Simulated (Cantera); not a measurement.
**SiC + Si + H2 + C (sublimation and decomposition of ceramics)**

Charge: 1 mol SiC, 0.033 mol Si, a varied amount of H2, 0.096 mol C, held at 8.00e-5 bar.

These are equilibrium values from Cantera (NASA tables, ideal gas, pure condensed phases), not measurements of a reactor. Candidate condensed phases: C, C6H6, C7H8, C8H18, Si, SiC; 87 gas species. Rates play no part.

Stable condensed phases:

```
T in K \ n(H2) in mol
         0.037 0.056 0.084  0.13  0.19  0.29  0.44  0.66  0.99   1.5   2.3   3.4   5.1
   2275      A     A     A     A     A     A     A     A     A     A     A     A     A
   2250      A     A     A     A     A     A     A     A     A     A     A     A     A
   2225      B     B     B     B     A     A     A     A     A     A     A     A     A
   2200      B     B     B     B     B     B     B     A     A     A     A     A     A
   2175      B     B     B     B     B     B     B     B     B     A     A     A     A
   2150      B     B     B     B     B     B     B     B     B     B     A     A     A
   2125      B     B     B     B     B     B     B     B     B     B     B     A     A
   2100      B     B     B     B     B     B     B     B     B     B     B     B     A
   2075      B     B     B     B     B     B     B     B     B     B     B     B     B
   2050      B     B     B     B     B     B     B     B     B     B     B     B     B
```

A: C; B: C + SiC.
